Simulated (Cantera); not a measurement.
Source: NASA polynomial tables (part measured, part estimated), evaluated in Cantera. Values are per mole of reaction as written; species without (g) are pure solids or liquids, kept so even where they would boil at 1 bar.

**Question.** Between 900 and 1575 K, where is each reaction favourable under standard conditions?
- 4 CrO3(g) + N2(g) ⇌ 12 O(g) + 2 Cr2N
- 4 NO2(g) + CrN ⇌ CrO3(g) + 5 NO(g)

**Answer.** 
- 4 CrO3(g) + N2(g) ⇌ 12 O(g) + 2 Cr2N: ΔG° is 3141 kJ at 900 K and 2500 kJ at 1575 K; it stays positive (K < 1). ΔH° is 4032 kJ and ΔS° 972 J/K at 1575 K.
- 4 NO2(g) + CrN ⇌ CrO3(g) + 5 NO(g): ΔG° is -146 kJ at 900 K and -357 kJ at 1575 K; it stays negative (K > 1). ΔH° is 128 kJ and ΔS° 308 J/K at 1575 K.
